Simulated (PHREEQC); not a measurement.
PHREEQC input (ion-association model, wateq4f.dat):

```
SOLUTION 1
  temp 20
  units mol/kgw
  pH 7 charge
  F 0.0245
  K 0.0013
  Si 0.0032
  N(-3) 0.0113
  Cl 0.057
END
```

Output (species under 1e-10 mol/kgw left out):

```
Initial solution 1.

-----------------------------Solution composition------------------------------

	Elements           Molality       Moles

	Cl                5.700e-02   5.700e-02
	F                 2.450e-02   2.450e-02
	K                 1.300e-03   1.300e-03
	N(-3)             1.130e-02   1.130e-02
	Si                3.200e-03   3.200e-03

----------------------------Description of solution----------------------------

                                       pH  =   1.370      Charge balance
                                       pe  =   4.000
                        Activity of water  =   0.998
                 Ionic strength (mol/kgw)  =   6.629e-02
                       Mass of water (kg)  =   1.000e+00
                 Total alkalinity (eq/kg)  =  -6.890e-02
                       Temperature (°C)  =  20.00
                  Electrical balance (eq)  =   4.134e-14
 Percent error, 100*(Cat-|An|)/(Cat+|An|)  =   0.00
                               Iterations  =   9
                                  Total H  = 1.111149e+02
                                  Total O  = 5.550681e+01

----------------------------Distribution of species----------------------------

                                               Log       Log       Log    mole V
   Species          Molality    Activity  Molality  Activity     Gamma  cm³/mol

   H+              5.063e-02   4.270e-02    -1.296    -1.370    -0.074      0.00
   H2O             5.551e+01   9.978e-01     1.744    -0.001     0.000     18.05
Cl            5.700e-02
   Cl-             5.700e-02   4.533e-02    -1.244    -1.344    -0.100     (0)
F             2.450e-02
   HF              5.840e-03   5.930e-03    -2.234    -2.227     0.007     (0)
   SiF6-2          3.052e-03   1.313e-03    -2.515    -2.882    -0.366     (0)
   F-              1.276e-04   1.012e-04    -3.894    -3.995    -0.101     (0)
   H2F2            1.079e-04   1.095e-04    -3.967    -3.961     0.007     (0)
   HF2-            2.784e-06   2.209e-06    -5.555    -5.656    -0.101     (0)
K             1.300e-03
   K+              1.300e-03   1.034e-03    -2.886    -2.986    -0.100     (0)
N(-3)         1.130e-02
   NH4+            1.130e-02   9.111e-03    -1.947    -2.040    -0.093     (0)
Si            3.200e-03
   SiF6-2          3.052e-03   1.313e-03    -2.515    -2.882    -0.366     (0)
   H4SiO4          1.482e-04   1.505e-04    -3.829    -3.822     0.007     (0)

------------------------------Saturation indices-------------------------------

  Phase               SI** log IAP   log K(293 K,   1 atm)

  Chalcedony       -0.21     -3.82   -3.61  SiO2
  Cristobalite     -0.16     -3.82   -3.66  SiO2
  H2(g)           -10.74    -13.87   -3.13  H2
  H2O(g)           -1.64     -0.00    1.64  H2O
  NH3(g)          -11.94    -10.07    1.87  NH3
  O2(g)           -63.43    -66.29   -2.85  O2
  Quartz            0.23     -3.82   -4.06  SiO2
  Silicagel        -0.75     -3.82   -3.07  SiO2
  SiO2(a)          -1.07     -3.82   -2.75  SiO2

**For a gas, SI = log10(fugacity). Fugacity = pressure * phi / 1 atm.
  For ideal gases, phi = 1.
```

No solid was allowed to form. The solution is supersaturated, for example in Quartz (slow to form), so a real one may precipitate; this is no full list. SiF6-2 is the database's only silicon fluoride. Rows of some solids may be left out of the saturation table. The pe isn't typed and stays at its default of 4, so the indices of metals, sulfur and redox gases mean little.
